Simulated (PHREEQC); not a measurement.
Solution (46 °C): 0.04 mol/kgw CuCl2, 0.035 mol/kgw HNO3 and 0.0024 mol/kgw FeCl3. Closed to the air; pH follows from the charge balance.

Equilibrium calculation in PHREEQC: ion-association model, phreeqc.dat.

Q: Give the saturation index SI = log(IAP/K) of Hematite (Fe2O3), Goethite (FeOOH), before anything precipitates. Which could form?

A: Hematite +6.91; Goethite +2.41. Supersaturated: Hematite, Goethite. (pH 1.55.)

At this temperature some constants are extrapolated from 25 °C, and those without enthalpy data are left unchanged.
